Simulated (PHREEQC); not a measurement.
PHREEQC input (ion-association model, wateq4f.dat):

```
SOLUTION 1
  temp 20
  units mol/kgw
  pH 7 charge
  S(6) 0.051
  Na 0.051
  N(-3) 0.0005
  Cl 0.0068
  K 0.0068
END
```

Output:

```
Initial solution 1.

-----------------------------Solution composition------------------------------

	Elements           Molality       Moles

	Cl                6.800e-03   6.800e-03
	K                 6.800e-03   6.800e-03
	N(-3)             5.000e-04   5.000e-04
	Na                5.100e-02   5.100e-02
	S(6)              5.100e-02   5.100e-02

----------------------------Description of solution----------------------------

                                       pH  =   1.650      Charge balance
                                       pe  =   4.000
                        Activity of water  =   0.998
                 Ionic strength (mol/kgw)  =   1.080e-01
                       Mass of water (kg)  =   1.000e+00
                 Total alkalinity (eq/kg)  =  -5.050e-02
                       Temperature (°C)  =  20.00
                  Electrical balance (eq)  =  -8.495e-14
 Percent error, 100*(Cat-|An|)/(Cat+|An|)  =  -0.00
                               Iterations  =   9
                                  Total H  = 1.110649e+02
                                  Total O  = 5.571022e+01

----------------------------Distribution of species----------------------------

                                               Log       Log       Log    mole V
   Species          Molality    Activity  Molality  Activity     Gamma  cm³/mol

   H+              2.721e-02   2.240e-02    -1.565    -1.650    -0.084      0.00
   OH-             3.992e-13   3.023e-13   -12.399   -12.520    -0.121     (0)
   H2O             5.551e+01   9.976e-01     1.744    -0.001     0.000     18.05
Cl            6.800e-03
   Cl-             6.800e-03   5.169e-03    -2.167    -2.287    -0.119     (0)
H(0)          7.291e-15
   H2              3.646e-15   3.737e-15   -14.438   -14.427     0.011     (0)
K             6.800e-03
   K+              6.432e-03   4.889e-03    -2.192    -2.311    -0.119     (0)
   KSO4-           3.682e-04   2.891e-04    -3.434    -3.539    -0.105     (0)
N(-3)         5.000e-04
   NH4+            4.471e-04   3.481e-04    -3.350    -3.458    -0.109     (0)
   NH4SO4-         5.288e-05   4.123e-05    -4.277    -4.385    -0.108     (0)
   NH3             6.181e-12   6.181e-12   -11.209   -11.209     0.000     (0)
Na            5.100e-02
   Na+             4.884e-02   3.808e-02    -1.311    -1.419    -0.108     (0)
   NaSO4-          2.164e-03   1.699e-03    -2.665    -2.770    -0.105     (0)
O(0)          0.000e+00
   O2              0.000e+00   0.000e+00   -65.179   -65.168     0.011     (0)
S(6)          5.100e-02
   SO4-2           2.512e-02   9.195e-03    -1.600    -2.036    -0.437     (0)
   HSO4-           2.329e-02   1.800e-02    -1.633    -1.745    -0.112     (0)
   NaSO4-          2.164e-03   1.699e-03    -2.665    -2.770    -0.105     (0)
   KSO4-           3.682e-04   2.891e-04    -3.434    -3.539    -0.105     (0)
   NH4SO4-         5.288e-05   4.123e-05    -4.277    -4.385    -0.108     (0)

------------------------------Saturation indices-------------------------------

  Phase               SI** log IAP   log K(293 K,   1 atm)

  H2(g)           -11.30    -14.43   -3.13  H2
  H2O(g)           -1.64     -0.00    1.64  H2O
  Halite           -5.28     -3.71    1.57  NaCl
  Mirabilite       -3.53     -4.89   -1.35  Na2SO4:10H2O
  NH3(g)          -13.08    -11.21    1.87  NH3
  O2(g)           -62.31    -65.17   -2.85  O2
  Thenardite       -4.70     -4.88   -0.17  Na2SO4

**For a gas, SI = log10(fugacity). Fugacity = pressure * phi / 1 atm.
  For ideal gases, phi = 1.
```

No solid was allowed to form. Species that the database lacks are ignored. Rows of some solids may be left out of the saturation table. The pe isn't typed and stays at its default of 4, so the indices of metals, sulfur and redox gases mean little.
